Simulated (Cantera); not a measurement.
What does this Cantera script print?

```python
import numpy as np
import cantera as ct

gas_names = """
    H2O OH
""".split()
cond_names = """
    Nb2O5(s) Nb2O5(L) NbO(s) NbO(L)
""".split()


# ... load() reads the species with a 1 bar reference pressure and builds the phases ...
species = {s.name: s for s in load("nasa_gas.yaml", gas_names) + load("nasa_condensed.yaml", cond_names)}
# Each term lists the table entries of one substance; the one whose range holds T is used.
reactions = {
    '3 H2O(g) + Nb2O5 = 2 NbO + 6 OH(g)':
        [(-3, ['H2O']), (-1, ['Nb2O5(s)', 'Nb2O5(L)']), (2, ['NbO(s)', 'NbO(L)']), (6, ['OH'])],
}


def pick(names, T):
    return next(species[n] for n in names if species[n].thermo.min_temp <= T <= species[n].thermo.max_temp)


results = []
for label, terms in reactions.items():
    print(label)
    print("     T/K   dH/kJ  dS/(J/K)   dG/kJ   log10 K")
    for T in [1200, 1250, 1300, 1350, 1400, 1450, 1500, 1550, 1600, 1650, 1700]:
        used = [(nu, pick(names, T)) for nu, names in terms]
        dH = sum(nu * s.thermo.h(T) for nu, s in used) / 1e6
        dS = sum(nu * s.thermo.s(T) for nu, s in used) / 1e3
        dG = dH - T * dS / 1e3
        logK = -dG * 1e6 / (ct.gas_constant * T * np.log(10))
        results.append((label, T, dH, dS, dG, logK, [s.name for _, s in used]))
        print(f"{T:8g} {dH:8.1f} {dS:8.1f} {dG:8.1f} {logK:8.2f}")
```

Result:

```
3 H2O(g) + Nb2O5 = 2 NbO + 6 OH(g)
     T/K   dH/kJ  dS/(J/K)   dG/kJ   log10 K
    1200   2020.6    495.8   1425.6   -62.05
    1250   2019.9    495.3   1400.8   -58.53
    1300   2019.2    494.7   1376.0   -55.29
    1350   2018.5    494.2   1351.3   -52.28
    1400   2017.8    493.7   1326.6   -49.50
    1450   2017.1    493.2   1301.9   -46.90
    1500   2016.4    492.8   1277.3   -44.48
    1550   2015.7    492.3   1252.7   -42.21
    1600   2015.1    491.9   1228.1   -40.09
    1650   2014.5    491.5   1203.5   -38.10
    1700   2013.8    491.1   1178.9   -36.22
```

Standard-state values (1 bar) from the NASA 1993 polynomials, evaluated with Cantera. NbO: taken at fixed stoichiometry. Condensed species are held in their standard states even where they would react or evaporate.
